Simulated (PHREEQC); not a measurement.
PHREEQC input (ion-association model, phreeqc.dat):

```
SOLUTION 1
  temp 25
  units mmol/kgw
  pH 7 charge
  Cl 1.48
  Zn 0.74
END
```

Output (species under 1e-08 mol/kgw left out):

```
Initial solution 1.

-----------------------------Solution composition------------------------------

	Elements           Molality       Moles

	Cl                1.480e-03   1.480e-03
	Zn                7.400e-04   7.400e-04

----------------------------Description of solution----------------------------

                                       pH  =   6.073      Charge balance
                                       pe  =   4.000
    Specific Conductance (µS/cm,  25°C)  = 182
                        Density (g/cm³)  =   0.99714
                               Volume (L)  =   1.00297
                        Activity of water  =   1.000
                 Ionic strength (mol/kgw)  =   2.214e-03
                       Mass of water (kg)  =   1.000e+00
                 Total alkalinity (eq/kg)  =   1.217e-14
                       Temperature (°C)  =  25.00
                  Electrical balance (eq)  =   1.954e-13
 Percent error, 100*(Cat-|An|)/(Cat+|An|)  =   0.00
                               Iterations  =   5
                                  Total H  = 1.110124e+02
                                  Total O  = 5.550622e+01

----------------------------Distribution of species----------------------------

                                               Log       Log       Log    mole V
   Species          Molality    Activity  Molality  Activity     Gamma  cm³/mol

   H+              8.870e-07   8.450e-07    -6.052    -6.073    -0.021      0.00
   OH-             1.262e-08   1.198e-08    -7.899    -7.922    -0.023     -4.09
   H2O             5.551e+01   1.000e+00     1.744    -0.000     0.000     18.07
Cl            1.480e-03
   Cl-             1.478e-03   1.402e-03    -2.830    -2.853    -0.023     18.09
   ZnCl+           2.386e-06   2.265e-06    -5.622    -5.645    -0.023    -13.90
   ZnOHCl          3.296e-08   3.298e-08    -7.482    -7.482     0.000     (0)
Zn            7.400e-04
   Zn+2            7.367e-04   6.001e-04    -3.133    -3.222    -0.089    -25.31
   ZnCl+           2.386e-06   2.265e-06    -5.622    -5.645    -0.023    -13.90
   ZnOH+           8.202e-07   7.787e-07    -6.086    -6.109    -0.023     (0)
   ZnOHCl          3.296e-08   3.298e-08    -7.482    -7.482     0.000     (0)
   Zn(OH)2         1.057e-08   1.058e-08    -7.976    -7.976     0.000     (0)

------------------------------Saturation indices-------------------------------

  Phase               SI** log IAP   log K(298 K,   1 atm)

  H2(g)           -20.20    -23.30   -3.10  H2
  H2O(g)           -1.50     -0.00    1.50  H2O
  O2(g)           -42.90    -45.79   -2.89  O2
  Zn(OH)2(e)       -2.58      8.92   11.50  Zn(OH)2

**For a gas, SI = log10(fugacity). Fugacity = pressure * phi / 1 atm.
  For ideal gases, phi = 1.
```

No solid was allowed to form. Rows of some solids may be left out of the saturation table. The pe isn't typed and stays at its default of 4, so the indices of metals, sulfur and redox gases mean little.
